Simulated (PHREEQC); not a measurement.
Solution (20 °C): 0.0013 mol/kgw NH4HS and 0.00012 mol/kgw NaAsO2. Closed to the air; pH follows from the charge balance.

All values are PHREEQC results (ion-association model, wateq4f.dat), not measurements.

This is a speciation only: nothing precipitates in the calculation.

### Question
Order these S species by the share of S that they hold, largest first: H2S, AsS(OH)(HS)-, HS-.

### Answer
HS- (80 %), AsS(OH)(HS)- (18 %), H2S (1.3 %)

The pH is 8.80 and the ionic strength 0.00117 mol/kgw. The polysulfide entries of wateq4f.dat were taken out for this run.
